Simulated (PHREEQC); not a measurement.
PHREEQC input (ion-association model, phreeqc.dat):

```
SOLUTION_MASTER_SPECIES
  Tma  Tma+  0  Tma  74.145  # tetramethylammonium, taken as a free cation
SOLUTION_SPECIES
  Tma+ = Tma+
    -log_k 0
    -gamma 4.0 0
SOLUTION 1
  temp 35
  units mol/kgw
  pH 7 charge
  Tma 0.0053
  Si 0.00017
  Na 0.00034
  P 0.18
  K 0.54
END
```

Output (species under 1e-10 mol/kgw left out):

```
Initial solution 1.

-----------------------------Solution composition------------------------------

	Elements           Molality       Moles

	K                 5.400e-01   5.400e-01
	Na                3.400e-04   3.400e-04
	P                 1.800e-01   1.800e-01
	Si                1.700e-04   1.700e-04
	Tma               5.300e-03   5.300e-03

----------------------------Description of solution----------------------------

                                       pH  =  11.906      Charge balance
                                       pe  =   4.000
    Specific Conductance (µS/cm,  35°C)  = 45625
                        Density (g/cm³)  =   1.02967
                               Volume (L)  =   1.00920
                        Activity of water  =   0.987
                 Ionic strength (mol/kgw)  =   1.032e+00
                       Mass of water (kg)  =   1.000e+00
                 Total alkalinity (eq/kg)  =   3.656e-01
                       Temperature (°C)  =  35.00
                  Electrical balance (eq)  =   1.414e-16
 Percent error, 100*(Cat-|An|)/(Cat+|An|)  =   0.00
                               Iterations  =  12
                                  Total H  = 1.110656e+02
                                  Total O  = 5.625597e+01

----------------------------Distribution of species----------------------------

                                               Log       Log       Log    mole V
   Species          Molality    Activity  Molality  Activity     Gamma  cm³/mol

   OH-             2.907e-02   1.663e-02    -1.537    -1.779    -0.243     -1.70
   H2O             5.551e+01   9.872e-01     1.744    -0.006     0.000     18.12
K             5.400e-01
   K+              5.368e-01   3.182e-01    -0.270    -0.497    -0.227     10.12
   KHPO4-          3.184e-03   2.067e-03    -2.497    -2.685    -0.188     39.82
Na            3.400e-04
   Na+             3.375e-04   2.456e-04    -3.472    -3.610    -0.138      0.08
   NaHPO4-         2.458e-06   1.596e-06    -5.609    -5.797    -0.188    116.89
P             1.800e-01
   PO4-3           1.564e-01   1.468e-03    -0.806    -2.833    -2.027    -16.22
   HPO4-2          2.046e-02   3.332e-03    -1.689    -2.477    -0.788     10.38
   KHPO4-          3.184e-03   2.067e-03    -2.497    -2.685    -0.188     39.82
   NaHPO4-         2.458e-06   1.596e-06    -5.609    -5.797    -0.188    116.89
   H2PO4-          9.721e-08   6.311e-08    -7.012    -7.200    -0.188     35.32
Si            1.700e-04
   H3SiO4-         1.267e-04   7.541e-05    -3.897    -4.123    -0.225     29.14
   H2SiO4-2        4.297e-05   7.631e-06    -4.367    -5.117    -0.751     (0)
   H4SiO4          3.612e-07   4.581e-07    -6.442    -6.339     0.103     51.34
Tma           5.300e-03
   Tma+            5.300e-03   3.155e-03    -2.276    -2.501    -0.225     (0)

------------------------------Saturation indices-------------------------------

  Phase               SI** log IAP   log K(308 K,   1 atm)

  Chalcedony       -2.89     -6.33   -3.44  SiO2
  H2(g)           -31.88    -35.00   -3.12  H2
  H2O(g)           -1.26     -0.01    1.26  H2O
  O2(g)           -16.30    -19.26   -2.96  O2
  Quartz           -2.49     -6.33   -3.84  SiO2
  SiO2(a)          -3.70     -6.33   -2.63  SiO2

**For a gas, SI = log10(fugacity). Fugacity = pressure * phi / 1 atm.
  For ideal gases, phi = 1.
```

No solid was allowed to form. The ionic strength is past about 0.7 mol/kgw, beyond the range of this activity model, so the values are rough. (CH3)4N+ isn't in the database: it is added as a free cation with an ion size of 4 Å. Rows of some solids may be left out of the saturation table. The pe isn't typed and stays at its default of 4, so the indices of metals, sulfur and redox gases mean little. Solids whose constants lack an enthalpy keep their 25 °C log K in the table.
